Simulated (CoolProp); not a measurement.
A single-stage vapour-compression cycle with R1123: evaporating at 291.15 K (dew point), condensing at 312.15 K (bubble point), superheat 8 K, subcooling 8 K, compressor efficiency 0.75, no pressure losses. Each further row changes one setting.

The numbers come from the reference Helmholtz-energy equation of state, Akasaka 2020 in CoolProp.

```
case                              cooling COP  pressure ratio  discharge temperature (K)  refrigerating effect (kJ/kg)  volumetric capacity (kJ/m³)
--------------------------------  -----------  --------------  -------------------------  ----------------------------  ---------------------------
as stated                                 ___            1.66                      328.7                           137                        10500
evaporating temperature 296.15 K         12.0             ___                      326.7                           139                          ___
condensing temperature 307.15 K          12.0            1.48                      321.8                           146                        11200
subcooling 13 K                          9.34            1.66                      328.7                           146                        11200
superheat 18 K                           8.77            1.66                        ___                           ___                        10600
compressor efficiency 0.65                ___            1.66                        ___                           137                        10500
```

Q: Fill in the missing entries.

A: 
- as stated, cooling COP: 8.78
- evaporating temperature 296.15 K, pressure ratio: 1.46
- evaporating temperature 296.15 K, volumetric capacity (kJ/m³): 12200
- superheat 18 K, discharge temperature (K): 338.5
- superheat 18 K, refrigerating effect (kJ/kg): 149
- compressor efficiency 0.65, cooling COP: 7.61
- compressor efficiency 0.65, discharge temperature (K): 330.5
